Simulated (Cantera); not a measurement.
Input (Python, Cantera):

```python
import numpy as np
import cantera as ct

gas = ct.Solution("gri30.yaml")
gas.TPX = 1025, 500000, {'C2H4': 1, 'O2': 4.35, 'N2': 16.3}
reactor = ct.IdealGasReactor(gas, energy="on", clone=False)
net = ct.ReactorNet([reactor])
net.rtol, net.atol = 1e-08, 1e-16
show = ['C2H4', 'O2', 'H2O', 'HO2', 'CH4']
times = np.geomspace(1e-06, 0.1, 12)

steps = ct.SolutionArray(gas, extra=["t"])
rows = []
print(f"{'t/s':>10s}{'T/K':>9s}{'P/Pa':>11s}" + "".join(f"{s:>11s}" for s in show))
for t in times:
    while net.time < t:
        t_next = net.step()
        steps.append(gas.state, t=t_next)
    rows.append([np.interp(t, steps.t, y) for y in (steps.T, steps.P, *steps(*show).X.T)])
    print(f"{t:10.3e}{rows[-1][0]:9.1f}{rows[-1][1]:11.4g}" + "".join(f"{x:11.3e}" for x in rows[-1][2:]))
rate = np.gradient(steps.T, steps.t)
print("integrator steps:", len(steps.t))
if steps.T.max() > steps.T[0] + 200:
    print(f"time of steepest temperature rise: {steps.t[rate.argmax()]:.4e} s")
gas.TPX = 1025, 500000, {'C2H4': 1, 'O2': 4.35, 'N2': 16.3}
gas.equilibrate("UV")
print(f"equilibrium (UV): T = {gas.T:.1f} K  " + "  ".join(f"{s} {gas[s].X[0]:.3e}" for s in show))
```

Result:

```
       t/s      T/K       P/Pa       C2H4         O2        H2O        HO2        CH4
 1.000e-06   1025.0      5e+05  4.619e-02  2.009e-01  3.487e-17  3.077e-16  4.017e-19
 2.848e-06   1025.0      5e+05  4.619e-02  2.009e-01  1.939e-16  1.170e-15  2.971e-18
 8.111e-06   1025.0      5e+05  4.619e-02  2.009e-01  9.259e-16  4.392e-15  2.444e-17
 2.310e-05   1025.0      5e+05  4.619e-02  2.009e-01  4.404e-15  1.875e-14  2.468e-16
 6.579e-05   1025.0      5e+05  4.619e-02  2.009e-01  2.347e-14  9.398e-14  2.789e-15
 1.874e-04   1025.0      5e+05  4.619e-02  2.009e-01  8.329e-14  3.074e-13  2.542e-14
 5.337e-04   1025.0      5e+05  4.619e-02  2.009e-01  3.154e-13  1.107e-12  1.368e-13
 1.520e-03   1025.0      5e+05  4.619e-02  2.009e-01  1.325e-12  4.471e-12  6.907e-13
 4.329e-03   1025.0      5e+05  4.619e-02  2.009e-01  5.387e-12  1.768e-11  2.985e-12
 1.233e-02   1025.0      5e+05  4.619e-02  2.009e-01  2.786e-11  8.812e-11  1.560e-11
 3.511e-02   1025.0      5e+05  4.619e-02  2.009e-01  4.691e-10  1.414e-09  2.610e-10
 1.000e-01   2755.4  1.359e+06  6.708e-25  5.582e-02  8.403e-02  1.701e-05  1.433e-16
integrator steps: 2347
time of steepest temperature rise: 7.4881e-02 s
equilibrium (UV): T = 2755.4 K  C2H4 7.954e-25  O2 5.582e-02  H2O 8.403e-02  HO2 1.701e-05  CH4 1.995e-16
```

Cantera simulation using GRI-Mech 3.0 (53 species, 325 reactions); the numbers are that mechanism's predictions, not measurements. GRI-Mech 3.0 was tuned for natural gas; its chemistry of ethylene as a main component is partial and can be far from experiment.
